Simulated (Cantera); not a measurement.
An adiabatic, constant-volume homogeneous reactor starts with C₂H₄ : O₂ : N₂ : H₂O = 1 : 1.88 : 7.05 : 0.52 (molar parts), at 1375 K and 100000 Pa.

Detailed kinetics in Cantera: GRI-Mech 3.0 (53 species, 325 reactions). GRI-Mech 3.0 was tuned for natural gas; its chemistry of ethylene as a main component is partial and can be far from experiment.

Predict: time of steepest temperature rise; temperature at 0.300 s; equilibrium temperature; x(O₂) at 0.300 s; x(H₂O) at 0.300 s; x(CH₂O) at 0.300 s; x(H₂O₂) at 0.300 s; x(N₂O) at 0.300 s.


* **time of steepest temperature rise**: 52.9 µs
* **temperature at 0.300 s**: 2962 K
* **equilibrium temperature**: 2962 K
* **x(O₂) at 0.300 s**: 0.00253 (gas-phase equilibrium 0.00253)
* **x(H₂O) at 0.300 s**: 0.129 (gas-phase equilibrium 0.129)
* **x(CH₂O) at 0.300 s**: 8.47e-9 (gas-phase equilibrium 8.47e-9)
* **x(H₂O₂) at 0.300 s**: 1.65e-7 (gas-phase equilibrium 1.65e-7)
* **x(N₂O) at 0.300 s**: 3.32e-7 (gas-phase equilibrium 3.32e-7)
